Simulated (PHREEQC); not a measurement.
PHREEQC input (ion-association model, wateq4f.dat):

```
SOLUTION_SPECIES
  PO4-3 + 3H+ = H3PO4  # constants of phreeqc.dat
    -log_k 21.721
    -delta_h -10.1 kJ
SOLUTION 1
  temp 75
  units mol/kgw
  pH 7 charge
  P 6.1e-05
  K 6.1e-05
  N(5) 7.8e-06
  Si 3.6e-08
  C(4) 1 CO2(g) -3.4
END
```

Output (species under 1e-10 mol/kgw left out):

```
Initial solution 1.

-----------------------------Solution composition------------------------------

	Elements           Molality       Moles

	C(4)              5.629e-06   5.629e-06  Equilibrium with CO2(g)
	K                 6.100e-05   6.100e-05
	N(5)              7.800e-06   7.800e-06
	P                 6.100e-05   6.100e-05
	Si                3.600e-08   3.600e-08

----------------------------Description of solution----------------------------

                                       pH  =   5.071      Charge balance
                                       pe  =   4.000
                        Activity of water  =   1.000
                 Ionic strength (mol/kgw)  =   7.016e-05
                       Mass of water (kg)  =   1.000e+00
                 Total alkalinity (eq/kg)  =  -7.800e-06
                       Total CO2 (mol/kg)  =   5.629e-06
                       Temperature (°C)  =  75.00
                  Electrical balance (eq)  =   6.586e-15
 Percent error, 100*(Cat-|An|)/(Cat+|An|)  =   0.00
                               Iterations  =  25
                                  Total H  = 1.110126e+02
                                  Total O  = 5.550650e+01

----------------------------Distribution of species----------------------------

                                               Log       Log       Log    mole V
   Species          Molality    Activity  Molality  Activity     Gamma  cm³/mol

   H+              8.580e-06   8.490e-06    -5.067    -5.071    -0.005      0.00
   OH-             2.323e-08   2.299e-08    -7.634    -7.639    -0.005     (0)
   H2O             5.551e+01   1.000e+00     1.744    -0.000     0.000     18.48
C(4)          5.629e-06
   CO2             5.327e-06   5.327e-06    -5.274    -5.274     0.000     (0)
   HCO3-           3.022e-07   2.989e-07    -6.520    -6.524    -0.005     (0)
K             6.100e-05
   K+              6.100e-05   6.035e-05    -4.215    -4.219    -0.005     (0)
N(5)          7.800e-06
   NO3-            7.800e-06   7.716e-06    -5.108    -5.113    -0.005     (0)
P             6.100e-05
   H2PO4-          6.030e-05   5.965e-05    -4.220    -4.224    -0.005     (0)
   HPO4-2          5.789e-07   5.546e-07    -6.237    -6.256    -0.019     (0)
   H3PO4           1.242e-07   1.242e-07    -6.906    -6.906     0.000     (0)
Si            3.600e-08
   H4SiO4          3.600e-08   3.600e-08    -7.444    -7.444     0.000     (0)

------------------------------Saturation indices-------------------------------

  Phase               SI** log IAP   log K(348 K,   1 atm)

  Chalcedony       -4.39     -7.44   -3.05  SiO2
  CO2(g)           -3.40     -5.27   -1.87  CO2
  Cristobalite     -4.44     -7.44   -3.01  SiO2
  H2(g)           -18.14    -21.48   -3.34  H2
  H2O(g)           -0.40     -0.00    0.40  H2O
  O2(g)           -32.51    -35.61   -3.10  O2
  Quartz           -4.09     -7.44   -3.35  SiO2
  Silicagel        -4.89     -7.44   -2.55  SiO2
  SiO2(a)          -5.08     -7.44   -2.36  SiO2

**For a gas, SI = log10(fugacity). Fugacity = pressure * phi / 1 atm.
  For ideal gases, phi = 1.
```

No solid was allowed to form. H3PO4, which wateq4f.dat lacks, is added to it with the constant of phreeqc.dat. At this temperature some constants are extrapolated from 25 °C, and those without enthalpy data are left unchanged. Rows of some solids may be left out of the saturation table. The pe isn't typed and stays at its default of 4, so the indices of metals, sulfur and redox gases mean little. Solids whose constants lack an enthalpy keep their 25 °C log K in the table.
